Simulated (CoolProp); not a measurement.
The fluid at 293.15 K and 0.938 MPa flows at 7 m/s in a round tube of 12.7 mm bore and 45 µm roughness, fully developed (64/Re and Nu = 3.66 if laminar; Colebrook and Gnielinski if turbulent). The same conditions are run with several fluids, on thermodynamics alone (safety and materials aside).

Values from CoolProp's reference Helmholtz-energy equation of state of each fluid (n-decane: Lemmon 2006; ethylbenzene: Zhou 2012; toluene: Lemmon 2006; R1234yf: Lemmon 2022; R134a: Tillner-Roth 1994).

**Question.** Rank n-decane, ethylbenzene, toluene, R1234yf, R134a by Reynolds number, highest first.

**Answer.** R1234yf (635000), R134a (523000), toluene (130000), ethylbenzene (118000), n-decane (70400)

| fluid | Darcy friction factor | pressure drop (Pa/m) | heat-transfer coefficient (W/(m² K)) | mass flow (kg/h) |
|---|---|---|---|---|
| n-decane | 0.0291 | 41000 | 8040 | 2330 |
| ethylbenzene | 0.0284 | 47600 | 10700 | 2770 |
| toluene | 0.0283 | 47400 | 11400 | 2770 |
| R1234yf | 0.0276 | 59300 | 19400 | 3550 |
| R134a | 0.0277 | 65500 | 21000 | 3920 |

Transport values come from each fluid's own correlations; those of ethylbenzene, R1234yf, R134a are estimates that may be off by 10 % or more.
